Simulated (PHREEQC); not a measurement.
PHREEQC input (ion-association model, wateq4f.dat):

```
SOLUTION 1
  temp 20
  units mmol/kgw
  pH 7 charge
  S(6) 10
  K 20
END
```

Output (species under 1e-08 mol/kgw left out):

```
Initial solution 1.

-----------------------------Solution composition------------------------------

	Elements           Molality       Moles

	K                 2.000e-02   2.000e-02
	S(6)              1.000e-02   1.000e-02

----------------------------Description of solution----------------------------

                                       pH  =   7.158      Charge balance
                                       pe  =   4.000
                        Activity of water  =   1.000
                 Ionic strength (mol/kgw)  =   2.876e-02
                       Mass of water (kg)  =   1.000e+00
                 Total alkalinity (eq/kg)  =  -3.167e-18
                       Temperature (°C)  =  20.00
                  Electrical balance (eq)  =  -1.735e-17
 Percent error, 100*(Cat-|An|)/(Cat+|An|)  =  -0.00
                               Iterations  =   4
                                  Total H  = 1.110124e+02
                                  Total O  = 5.554622e+01

----------------------------Distribution of species----------------------------

                                               Log       Log       Log    mole V
   Species          Molality    Activity  Molality  Activity     Gamma  cm³/mol

   OH-             1.152e-07   9.761e-08    -6.939    -7.010    -0.072     (0)
   H+              7.930e-08   6.952e-08    -7.101    -7.158    -0.057      0.00
   H2O             5.551e+01   9.995e-01     1.744    -0.000     0.000     18.05
K             2.000e-02
   K+              1.938e-02   1.644e-02    -1.713    -1.784    -0.071     (0)
   KSO4-           6.204e-04   5.330e-04    -3.207    -3.273    -0.066     (0)
S(6)          1.000e-02
   SO4-2           9.380e-03   5.041e-03    -2.028    -2.297    -0.270     (0)
   KSO4-           6.204e-04   5.330e-04    -3.207    -3.273    -0.066     (0)
   HSO4-           3.586e-08   3.062e-08    -7.445    -7.514    -0.069     (0)

------------------------------Saturation indices-------------------------------

  Phase               SI** log IAP   log K(293 K,   1 atm)

  H2(g)           -22.32    -25.44   -3.13  H2
  H2O(g)           -1.64     -0.00    1.64  H2O
  O2(g)           -40.28    -43.13   -2.85  O2

**For a gas, SI = log10(fugacity). Fugacity = pressure * phi / 1 atm.
  For ideal gases, phi = 1.
```

This is a speciation only: nothing precipitates in the calculation. Rows of some solids may be left out of the saturation table. The pe isn't typed and stays at its default of 4, so the indices of metals, sulfur and redox gases mean little.
